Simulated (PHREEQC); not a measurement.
Predominance of Mn at 25 °C: total Mn 3e-06 mol/kgw, in an inert sodium salt; pH is set by adding NaOH or an inert acid, and the ionic strength runs from 0.010 to 0.15 mol/kgw over the map. No CO2 enters from the air. The second axis is pe, inside the stability field of water, with full redox equilibrium. Only these solids could form: Pyrochroite, Pyrolusite, Manganite, Hausmannite, Bixbyite.  Each point names the form that holds most of the Mn.

Equilibrium calculation in PHREEQC: ion-association model, wateq4f.dat.

**Question.** At pe = 6, how does the predominant form change with pH (grid from 1 to 13, step 1)?

**Answer.** Mn+2 at pH 1 to 8; Bixbyite (solid) at pH 9 to 10; Pyrolusite (solid) at pH 11 to 13.

**Question.** At pe = 9, how does the predominant form change with pH (grid from 1 to 11, step 1)?

**Answer.** Mn+2 at pH 1 to 7; Pyrolusite (solid) at pH 8 to 11.

Phases and species missing from the database can't appear, and slow reactions may keep a real system off this map.
